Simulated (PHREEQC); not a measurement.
Part of a PHREEQC output (ion-association model, phreeqc.dat) (species under 1e-09 mol/kgw left out):

```
Initial solution 1.

-----------------------------Solution composition------------------------------

	Elements           Molality       Moles

	B                 2.800e-03   2.800e-03
	Cl                2.700e-03   2.700e-03
	Cu(2)             1.400e-03   1.400e-03
	F                 1.120e-02   1.120e-02
	K                 2.700e-03   2.700e-03
	Na                1.440e-02   1.440e-02
	S(6)              7.730e-03   7.730e-03

----------------------------Description of solution----------------------------

                                       pH  =   2.925      Charge balance
                                       pe  =   4.000
    Specific Conductance (µS/cm,  25°C)  = 2459
                        Density (g/cm³)  =   0.99848
                               Volume (L)  =   1.00319
                        Activity of water  =   0.999
                 Ionic strength (mol/kgw)  =   2.766e-02
                       Mass of water (kg)  =   1.000e+00
                 Total alkalinity (eq/kg)  =  -9.460e-03
                       Temperature (°C)  =  25.00
                  Electrical balance (eq)  =   9.769e-13
 Percent error, 100*(Cat-|An|)/(Cat+|An|)  =   0.00
                               Iterations  =  13
                                  Total H  = 1.110201e+02
                                  Total O  = 5.554046e+01

----------------------------Distribution of species----------------------------

                                               Log       Log       Log    mole V
   Species          Molality    Activity  Molality  Activity     Gamma  cm³/mol

   H+              1.354e-03   1.188e-03    -2.868    -2.925    -0.057      0.00
   H2O             5.551e+01   9.994e-01     1.744    -0.000     0.000     18.07
B             2.800e-03
   BF4-            1.509e-03   1.289e-03    -2.821    -2.890    -0.068     (0)
   H3BO3           9.558e-04   9.619e-04    -3.020    -3.017     0.003     39.23
   BF3OH-          2.178e-04   1.860e-04    -3.662    -3.730    -0.068     (0)
   BF2(OH)2-       1.168e-04   9.979e-05    -3.932    -4.001    -0.068     (0)
   BF(OH)3-        6.413e-07   5.477e-07    -6.193    -6.261    -0.068     (0)
Cl            2.700e-03
   Cl-             2.696e-03   2.293e-03    -2.569    -2.640    -0.070     18.20
   CuCl+           3.968e-06   3.381e-06    -5.401    -5.471    -0.070      0.77
   CuCl2           4.137e-09   4.163e-09    -8.383    -8.381     0.003     31.02
Cu(2)         1.400e-03
   Cu+2            9.865e-04   5.478e-04    -3.006    -3.261    -0.256    -26.24
   CuSO4           3.928e-04   3.953e-04    -3.406    -3.403     0.003     13.09
   CuF+            1.669e-05   1.426e-05    -4.777    -4.846    -0.068     (0)
   CuCl+           3.968e-06   3.381e-06    -5.401    -5.471    -0.070      0.77
   CuOH+           5.409e-09   4.608e-09    -8.267    -8.337    -0.070     (0)
   CuCl2           4.137e-09   4.163e-09    -8.383    -8.381     0.003     31.02
F             1.120e-02
   HF              2.532e-03   2.548e-03    -2.596    -2.594     0.003     12.50
   F-              1.685e-03   1.430e-03    -2.773    -2.845    -0.071     -1.19
   BF4-            1.509e-03   1.289e-03    -2.821    -2.890    -0.068     (0)
   BF3OH-          2.178e-04   1.860e-04    -3.662    -3.730    -0.068     (0)
   BF2(OH)2-       1.168e-04   9.979e-05    -3.932    -4.001    -0.068     (0)
   CuF+            1.669e-05   1.426e-05    -4.777    -4.846    -0.068     (0)
   HF2-            1.637e-05   1.399e-05    -4.786    -4.854    -0.068     22.19
   NaF             9.909e-06   9.972e-06    -5.004    -5.001     0.003      7.26
   BF(OH)3-        6.413e-07   5.477e-07    -6.193    -6.261    -0.068     (0)
K             2.700e-03
   K+              2.635e-03   2.239e-03    -2.579    -2.650    -0.071      9.12
   KSO4-           6.465e-05   5.560e-05    -4.189    -4.255    -0.065     34.23
Na            1.440e-02
   Na+             1.414e-02   1.212e-02    -1.850    -1.917    -0.067     -1.29
   NaSO4-          2.496e-04   2.146e-04    -3.603    -3.668    -0.065     14.92
   NaF             9.909e-06   9.972e-06    -5.004    -5.001     0.003      7.26
S(6)          7.730e-03
   SO4-2           6.545e-03   3.534e-03    -2.184    -2.452    -0.268     15.02
   HSO4-           4.780e-04   4.083e-04    -3.321    -3.389    -0.068     40.40
   CuSO4           3.928e-04   3.953e-04    -3.406    -3.403     0.003     13.09
   NaSO4-          2.496e-04   2.146e-04    -3.603    -3.668    -0.065     14.92
   KSO4-           6.465e-05   5.560e-05    -4.189    -4.255    -0.065     34.23

------------------------------Saturation indices-------------------------------

  Phase               SI** log IAP   log K(298 K,   1 atm)

  H2(g)           -13.90    -17.00   -3.10  H2
  H2O(g)           -1.50     -0.00    1.50  H2O
  Halite           -6.13     -4.56    1.57  NaCl
  O2(g)           -55.49    -58.38   -2.89  O2
  Sylvite          -6.19     -5.29    0.90  KCl

**For a gas, SI = log10(fugacity). Fugacity = pressure * phi / 1 atm.
  For ideal gases, phi = 1.
```

Question: What share of the F does its main species hold, and what mean charge does dissolved F carry?

Answer: BF4- holds 54 % of the F; over all its species the charge per F is -0.32.

This is a speciation only: nothing precipitates in the calculation. Species that the database lacks are ignored. Real BF4- forms and hydrolyses slowly; the run takes it at equilibrium. Rows of some solids may be left out of the saturation table. The pe isn't typed and stays at its default of 4, so the indices of metals, sulfur and redox gases mean little. The printed conductance leaves out ions that have no diffusion coefficient in the database.
